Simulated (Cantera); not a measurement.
A closed system holds: 1 mol C2F6, 0.38 mol H2, equilibrated at 2273.15 K and 0.0133 bar.

Method: chemical equilibrium by Gibbs-energy minimisation in Cantera with the NASA 1993 tables (ideal gas, pure condensed phases). Candidate condensed phases: C, C6H6, C7H8, C8H18; 95 gas species. The feed counts by its element totals alone. Gases not in the tables: C2F6 and larger saturated fluorocarbons. Equilibrium is a limit: real reactors are often held back by kinetics, nucleation or transport.

Base state: CF2 0.324, HF 0.252, CF4 0.214, F 0.194, CF3 0.0136, CF 0.00292, C2F2 1.20e-5 (mole fractions); condensed: C(graphite).

**Question.** What changes in the equilibrium state with this change: temperature from 2273.15 K to 2575 K?

**Answer.** 
```json
[
 {"species": "F", "before": "0.194", "after": "0.541"},
 {"species": "CF2", "before": "0.324", "after": "0.266"},
 {"species": "HF", "before": "0.252", "after": "0.163"},
 {"species": "CF4", "before": "0.214", "after": "0.00494"},
 {"species": "CF", "before": "0.00292", "after": "0.0221"},
 {"species": "CF3", "before": "0.0136", "after": "0.00321"},
 {"species": "C2", "before": "6.71e-8", "after": "1.08e-5"},
 {"species": "C3", "before": "7.59e-7", "after": "0.000116"},
 {"species": "C", "before": "4.03e-7", "after": "3.40e-5"},
 {"species": "H", "before": "7.54e-6", "after": "6.85e-5"},
 {"species": "C(graphite), mol", "before": "0.331", "after": "0.617"}
]
```
